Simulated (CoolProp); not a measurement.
A single-stage vapour-compression cycle with the fluid: evaporating at 326.15 K (dew point), condensing at 363.15 K (bubble point), superheat 8 K, subcooling 8 K, compressor efficiency 0.8, no pressure losses. The same conditions are run with several fluids, on thermodynamics alone (safety and materials aside).

Computed with CoolProp (reference Helmholtz-energy equation of state of each fluid (carbonyl sulfide: Lemmon 2006; R114: Platzer 1990; R1234ze(Z): Akasaka 2019; water: Wagner 2002; isopentane: Lemmon 2006; cyclohexane: Zhou 2014)). The equations of Platzer and Polt are older, rougher fits.

```json
[
 {"fluid": "carbonyl sulfide", "cooling COP": "[?]", "pressure ratio": "2.01", "discharge temperature (K)": "[?]", "refrigerating effect (kJ/kg)": "170", "volumetric capacity (kJ/m³)": "11600"},
 {"fluid": "R114", "cooling COP": "5.99", "pressure ratio": "2.39", "discharge temperature (K)": "365.2", "refrigerating effect (kJ/kg)": "91.1", "volumetric capacity (kJ/m³)": "3060"},
 {"fluid": "R1234ze(Z)", "cooling COP": "6.20", "pressure ratio": "2.54", "discharge temperature (K)": "372.8", "refrigerating effect (kJ/kg)": "154", "volumetric capacity (kJ/m³)": "3060"},
 {"fluid": "water", "cooling COP": "6.09", "pressure ratio": "4.90", "discharge temperature (K)": "527.8", "refrigerating effect (kJ/kg)": "2270", "volumetric capacity (kJ/m³)": "211"},
 {"fluid": "isopentane", "cooling COP": "6.28", "pressure ratio": "2.58", "discharge temperature (K)": "363.2", "refrigerating effect (kJ/kg)": "[?]", "volumetric capacity (kJ/m³)": "1660"},
 {"fluid": "cyclohexane", "cooling COP": "[?]", "pressure ratio": "3.28", "discharge temperature (K)": "368.5", "refrigerating effect (kJ/kg)": "326", "volumetric capacity (kJ/m³)": "408"}
]
```

Question: Complete the blanks.

Answer: 
- carbonyl sulfide, cooling COP: 5.23
- carbonyl sulfide, discharge temperature (K): 398.1
- isopentane, refrigerating effect (kJ/kg): 265
- cyclohexane, cooling COP: 6.59

The compression ends wet for: isopentane.
